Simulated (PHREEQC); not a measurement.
Model water analysis in mg/kgw, 25 °C, pH 7.06, pe 9.7:

```
constituent         mg/kgw
------------------  ------
Na                    8.37
K                     51.7
Ca                    23.8
Mg                    17.1
Cl                    14.1
S(6) as SO4           7.49
Alkalinity as HCO3     232
Ba                    2.53
```

Na is adjusted to close the charge balance.
Valence states are taken as typed.

Computed with PHREEQC (ion-association model, phreeqc.dat).

Precipitation was switched off in this run.

Question: Predict the specific conductance.

Answer: specific conductance 434 µS/cm.

Question: In which forms is Ba present?

Answer: Ba+2 96 %, BaHCO3+ 2.5 %, BaSO4 1.7 % of the Ba.

Examples of supersaturated solids here: Barite. Others may be too.
